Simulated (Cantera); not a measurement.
A Cantera script and what it prints.

```python
import numpy as np
import cantera as ct

gas_names = """
    C CN CO CO2 C2 CCN CNC C2N2 C2O C3 C3O2 C4 C4N2 C5 N NCO NO NO2 NO3 N2 N2O O O2 O3 Si SiC SiC2 SiN
    SiO SiO2 Si2 Si2C Si2N Si3
""".split()
cond_names = """
    C(gr) Si(cr) Si(L) SiC(b) SiO2(Lqz) SiO2(hqz) SiO2(L) Si2N2O(s) Si3N4(a)
""".split()


# ... load() reads the species with a 1 bar reference pressure and builds the phases ...
atoms = {
    'SiC': {'Si': 1, 'C': 1},
    'CO2': {'C': 1, 'O': 2},
    'N2': {'N': 2},
}
top_T = {'C(gr)': 4500, 'SiC(b)': 3050, 'Si2N2O(s)': 2100, 'Si3N4(a)': 2400}  # K; cautious upper limits of use, not melting points


# ... equilibrate(T, P, feed) seeds the gas with the atoms and calls Mixture.equilibrate('TP', solver="vcs", rtol=1e-11, max_steps=5000) ...
results = []
T = 1498  # K
P = 1000  # Pa
for m in [98, 120, 150, 180, 220, 280, 340, 420, 510, 630, 770]:
    feed = {'SiC': 1, 'CO2': 0.033, 'N2': m}  # mol
    mix = equilibrate(T, P, feed)
    results.append((T, P, feed, dict(zip(mix.species_names, mix.species_moles))))
    x = sorted(zip(gas.X, gas.species_names), reverse=True)
    print(f"T = {T:g} K  P = {P:g} Pa  n(N2) = {m:g} mol  gas = {mix.phase_moles(0):.4g} mol")
    print("   x: " + "  ".join(f"{s} {v:.3e}" for v, s in x if v > 1e-05))
    print("   condensed (mol): " + ("  ".join(f"{mix.phase(i).name} {mix.phase_moles(i):.4g}"
          for i in range(1, mix.n_phases) if mix.phase_moles(i) > 1e-12) or "none"))
```

It prints:

```
T = 1498 K  P = 1000 Pa  n(N2) = 98 mol  gas = 98.05 mol
   x: N2 9.994e-01  CO 5.562e-04  SiO 1.430e-05
   condensed (mol): SiC(b) 0.9785  Si2N2O(s) 0.01006
T = 1498 K  P = 1000 Pa  n(N2) = 120 mol  gas = 120 mol
   x: N2 9.995e-01  CO 4.865e-04  SiO 1.367e-05
   condensed (mol): SiC(b) 0.9746  Si2N2O(s) 0.005962  Si3N4(a) 0.003942
T = 1498 K  P = 1000 Pa  n(N2) = 150 mol  gas = 150 mol
   x: N2 9.996e-01  CO 4.278e-04  SiO 1.202e-05
   condensed (mol): SiC(b) 0.9688  Si3N4(a) 0.009796
T = 1498 K  P = 1000 Pa  n(N2) = 180 mol  gas = 180 mol
   x: N2 9.996e-01  CO 3.566e-04  SiO 1.002e-05
   condensed (mol): SiC(b) 0.9688  Si3N4(a) 0.009796
T = 1498 K  P = 1000 Pa  n(N2) = 220 mol  gas = 220 mol
   x: N2 9.997e-01  CO 2.917e-04
   condensed (mol): SiC(b) 0.9688  Si3N4(a) 0.009795
T = 1498 K  P = 1000 Pa  n(N2) = 280 mol  gas = 280 mol
   x: N2 9.998e-01  CO 2.292e-04
   condensed (mol): SiC(b) 0.9688  Si3N4(a) 0.009795
T = 1498 K  P = 1000 Pa  n(N2) = 340 mol  gas = 340 mol
   x: N2 9.998e-01  CO 1.888e-04
   condensed (mol): SiC(b) 0.9688  Si3N4(a) 0.009794
T = 1498 K  P = 1000 Pa  n(N2) = 420 mol  gas = 420 mol
   x: N2 9.998e-01  CO 1.528e-04
   condensed (mol): SiC(b) 0.9688  Si3N4(a) 0.009793
T = 1498 K  P = 1000 Pa  n(N2) = 510 mol  gas = 510 mol
   x: N2 9.999e-01  CO 1.259e-04
   condensed (mol): SiC(b) 0.9688  Si3N4(a) 0.009793
T = 1498 K  P = 1000 Pa  n(N2) = 630 mol  gas = 630 mol
   x: N2 9.999e-01  CO 1.019e-04
   condensed (mol): SiC(b) 0.9688  Si3N4(a) 0.009791
T = 1498 K  P = 1000 Pa  n(N2) = 770 mol  gas = 770 mol
   x: N2 9.999e-01  CO 8.337e-05
   condensed (mol): SiC(b) 0.9688  Si3N4(a) 0.00979
```

These are equilibrium values from Cantera (NASA tables, ideal gas, pure condensed phases), not measurements of a reactor. N2 is the only nitrogen source here; it is nearly inert below about 1500 K, so the nitride shown seldom forms there in practice. Mutual solubility and eutectic melting of coexisting phases are not modelled.
